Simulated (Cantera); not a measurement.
A closed system holds: 1 mol Si, 2.3 mol Br2, 0.65 mol N2, held at 0.170 bar.

These are equilibrium values from Cantera (NASA tables, ideal gas, pure condensed phases), not measurements of a reactor. Candidate condensed phases: Br2, Si, Si3N4; 13 gas species. The tables' values for SiBr3 are old estimates; treat these amounts as uncertain. Equilibrium is a limit: real reactors are often held back by kinetics, nucleation or transport. All values below are at 1548 K.

Base state: SiBr4 0.455, N2 0.300, Br 0.195, Br2 0.0442, SiBr3 0.00529, SiBr2 0.000991 (mole fractions); condensed: gas only.

### Question
What changes in the equilibrium state with this change: N2 from 0.65 to 54 mol?

### Answer
```
species    before     after
-------  --------  --------
N2          0.300     0.964
Br          0.195    0.0181
SiBr4       0.455    0.0129
Br2        0.0442  0.000381
SiBr2    0.000991   0.00328
SiBr3     0.00529   0.00162
```
